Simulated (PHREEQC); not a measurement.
Part of a PHREEQC output (ion-association model, wateq4f.dat) (species under 1e-09 mol/kgw left out):

```
Initial solution 1.

-----------------------------Solution composition------------------------------

	Elements           Molality       Moles

	Cl                2.600e-03   2.600e-03
	Li                3.400e-02   3.400e-02
	Ni                6.000e-02   6.000e-02
	S(6)              7.700e-02   7.700e-02
	Zn                1.300e-03   1.300e-03

----------------------------Description of solution----------------------------

                                       pH  =   6.139      Charge balance
                                       pe  =   4.000
                        Activity of water  =   0.998
                 Ionic strength (mol/kgw)  =   1.789e-01
                       Mass of water (kg)  =   1.000e+00
                 Total alkalinity (eq/kg)  =   1.323e-15
                       Temperature (°C)  =  20.00
                  Electrical balance (eq)  =   3.017e-12
 Percent error, 100*(Cat-|An|)/(Cat+|An|)  =   0.00
                               Iterations  =   7
                                  Total H  = 1.110124e+02
                                  Total O  = 5.581422e+01

----------------------------Distribution of species----------------------------

                                               Log       Log       Log    mole V
   Species          Molality    Activity  Molality  Activity     Gamma  cm³/mol

   H+              9.043e-07   7.263e-07    -6.044    -6.139    -0.095      0.00
   OH-             1.299e-08   9.324e-09    -7.886    -8.030    -0.144     (0)
   H2O             5.551e+01   9.975e-01     1.744    -0.001     0.000     18.05
Cl            2.600e-03
   Cl-             2.534e-03   1.830e-03    -2.596    -2.738    -0.141     (0)
   NiCl+           6.433e-05   4.844e-05    -4.192    -4.315    -0.123     (0)
   ZnCl+           9.669e-07   7.043e-07    -6.015    -6.152    -0.138     (0)
   NiCl2           3.089e-07   3.218e-07    -6.510    -6.492     0.018     (0)
   ZnOHCl          1.429e-08   1.489e-08    -7.845    -7.827     0.018     (0)
   ZnCl2           1.269e-09   1.322e-09    -8.897    -8.879     0.018     (0)
Li            3.400e-02
   Li+             3.195e-02   2.442e-02    -1.495    -1.612    -0.117     (0)
   LiSO4-          2.047e-03   1.530e-03    -2.689    -2.815    -0.126     (0)
Ni            6.000e-02
   Ni+2            3.277e-02   1.054e-02    -1.484    -1.977    -0.493     (0)
   NiSO4           2.709e-02   2.823e-02    -1.567    -1.549     0.018     (0)
   Ni(SO4)2-2      7.071e-05   2.274e-05    -4.151    -4.643    -0.493     (0)
   NiCl+           6.433e-05   4.844e-05    -4.192    -4.315    -0.123     (0)
   NiOH+           1.855e-06   1.397e-06    -5.732    -5.855    -0.123     (0)
   NiCl2           3.089e-07   3.218e-07    -6.510    -6.492     0.018     (0)
   Ni(OH)2         1.907e-09   1.988e-09    -8.720    -8.702     0.018     (0)
S(6)          7.700e-02
   SO4-2           4.673e-02   1.435e-02    -1.330    -1.843    -0.513     (0)
   NiSO4           2.709e-02   2.823e-02    -1.567    -1.549     0.018     (0)
   LiSO4-          2.047e-03   1.530e-03    -2.689    -2.815    -0.126     (0)
   ZnSO4           5.556e-04   5.790e-04    -3.255    -3.237     0.018     (0)
   Zn(SO4)2-2      2.185e-04   7.025e-05    -3.661    -4.153    -0.493     (0)
   Ni(SO4)2-2      7.071e-05   2.274e-05    -4.151    -4.643    -0.493     (0)
   HSO4-           1.234e-06   9.109e-07    -5.909    -6.041    -0.132     (0)
Zn            1.300e-03
   ZnSO4           5.556e-04   5.790e-04    -3.255    -3.237     0.018     (0)
   Zn+2            5.247e-04   1.789e-04    -3.280    -3.747    -0.467     (0)
   Zn(SO4)2-2      2.185e-04   7.025e-05    -3.661    -4.153    -0.493     (0)
   ZnCl+           9.669e-07   7.043e-07    -6.015    -6.152    -0.138     (0)
   ZnOH+           2.433e-07   1.832e-07    -6.614    -6.737    -0.123     (0)
   ZnOHCl          1.429e-08   1.489e-08    -7.845    -7.827     0.018     (0)
   Zn(OH)2         4.078e-09   4.249e-09    -8.390    -8.372     0.018     (0)
   ZnCl2           1.269e-09   1.322e-09    -8.897    -8.879     0.018     (0)

------------------------------Saturation indices-------------------------------

  Phase               SI** log IAP   log K(293 K,   1 atm)

  Bianchite        -3.83     -5.60   -1.76  ZnSO4:6H2O
  Bunsenite        -2.45     10.30   12.75  NiO
  Goslarite        -3.60     -5.60   -2.00  ZnSO4:7H2O
  H2(g)           -20.28    -23.41   -3.13  H2
  H2O(g)           -1.64     -0.00    1.64  H2O
  Morenosite       -1.43     -3.83   -2.40  NiSO4:7H2O
  Ni(OH)2          -0.12     10.30   10.42  Ni(OH)2
  Ni4(OH)6SO4      -4.93     27.07   32.00  Ni4(OH)6SO4
  O2(g)           -44.36    -47.21   -2.85  O2
  Retgersite       -1.77     -3.83   -2.05  NiSO4:6H2O
  Zincite(c)       -2.88      8.53   11.41  ZnO
  Zincosite        -8.84     -5.59    3.25  ZnSO4
  Zn(OH)2-a        -3.92      8.53   12.45  Zn(OH)2
  Zn(OH)2-b        -3.22      8.53   11.75  Zn(OH)2
  Zn(OH)2-c        -3.67      8.53   12.20  Zn(OH)2
  Zn(OH)2-e        -2.97      8.53   11.50  Zn(OH)2
  Zn(OH)2-g        -3.18      8.53   11.71  Zn(OH)2
  Zn2(OH)2SO4      -4.56      2.94    7.50  Zn2(OH)2SO4
  Zn2(OH)3Cl       -7.02      8.18   15.20  Zn2(OH)3Cl
  Zn3O(SO4)2      -22.45     -2.65   19.80  ZnO:2ZnSO4
  Zn4(OH)6SO4      -8.41     19.99   28.40  Zn4(OH)6SO4
  Zn5(OH)8Cl2     -13.61     24.89   38.50  Zn5(OH)8Cl2
  ZnCl2           -16.47     -9.22    7.25  ZnCl2
  ZnMetal         -37.96    -11.75   26.22  Zn
  ZnO(a)           -2.78      8.53   11.31  ZnO
  ZnSO4:H2O        -5.15     -5.59   -0.44  ZnSO4:H2O

**For a gas, SI = log10(fugacity). Fugacity = pressure * phi / 1 atm.
  For ideal gases, phi = 1.
```

Problem. What share of the Zn does its main species hold, and what mean charge does dissolved Zn carry?

Solution. ZnSO4 holds 43 % of the Zn; over all its species the charge per Zn is 0.47.

This is a speciation only: nothing precipitates in the calculation. Rows of some solids may be left out of the saturation table. The pe isn't typed and stays at its default of 4, so the indices of metals, sulfur and redox gases mean little.
